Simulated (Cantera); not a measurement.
Standard-state values (1 bar) from the NASA 1993 polynomials, evaluated with Cantera. Values are per mole of reaction as written; species without (g) are pure solids or liquids, kept so even where they would boil at 1 bar.

2 N(g) + MgO → Mg(g) + N2O(g), with ΔH° = -115.4 kJ and ΔS° = 35.0 J/K at 300 K.

Problem. How far is the shortcut ΔG° ≈ ΔH°(300 K) − T·ΔS°(300 K) from the full temperature-dependent value at 2900, 2925, 2950, 2975, 3000 K?

Solution. 
```csv
T (K),shortcut (kJ),full (kJ),difference (kJ),difference in log10 K
2900,-216.9,-143.7,-73.2,1.32
2925,-217.8,-143.6,-74.2,1.33
2950,-218.7,-143.5,-75.2,1.33
2975,-219.6,-143.3,-76.2,1.34
3000,-220.4,-143.2,-77.2,1.35
```
The shortcut ignores the heat-capacity change of the reaction.
